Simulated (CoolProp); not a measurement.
A single-stage vapour-compression cycle with CF3OCH3 (HFE-143m): evaporating at 327.15 K (dew point), condensing at 368.15 K (bubble point), superheat 10 K, subcooling 5 K, compressor efficiency 0.85, no pressure losses. Each further row changes one setting.

Computed with CoolProp (reference Helmholtz-energy equation of state, Akasaka 2012).

```tsv
case	cooling COP	pressure ratio	discharge temperature (K)	refrigerating effect (kJ/kg)	volumetric capacity (kJ/m³)
as stated	…	2.43	381.4	98.2	5590
evaporating temperature 332.15 K	5.46	2.15	…	101	6520
condensing temperature 363.15 K	5.61	2.20	375.8	…	6150
subcooling 10 K	…	2.43	381.4	…	6190
superheat 20 K	4.75	2.43	…	110	5900
compressor efficiency 0.75	4.03	2.43	383.1	98.2	5590
```

### Question
Fill in the missing entries.

### Answer

- as stated, cooling COP: 4.57
- evaporating temperature 332.15 K, discharge temperature (K): 381.2
- condensing temperature 363.15 K, refrigerating effect (kJ/kg): 108
- subcooling 10 K, cooling COP: 5.06
- subcooling 10 K, refrigerating effect (kJ/kg): 109
- superheat 20 K, discharge temperature (K): 390.0
